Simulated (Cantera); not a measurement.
## Equilibrium for fluorocarbon and chlorocarbon gases: C2F6 + H2 + F2

Charge: 1 mol C2F6, 0.15 mol H2, 0.013 mol F2, equilibrated at 1975 K and 5.20 Pa.

Equilibrium computed with Cantera from the NASA thermochemical tables; the gas is ideal and each condensed phase is pure. Candidate condensed phases: C, C6H6, C7H8, C8H18; 95 gas species. The feed counts by its element totals alone. Gases not in the tables: C2F6 and larger saturated fluorocarbons. The numbers say what is thermodynamically allowed, not how fast it happens.

```
Quantity           Result
--------------  ---------
x(F)                0.642
x(CF2)              0.246
x(HF)              0.0680
x(CF4)             0.0385
x(CF)             0.00263
x(CF3)            0.00251
x(C2F2)           1.70e-6
x(H)              1.42e-6
n(C(graphite))  0.722 mol
gas amount      4.409 mol
```
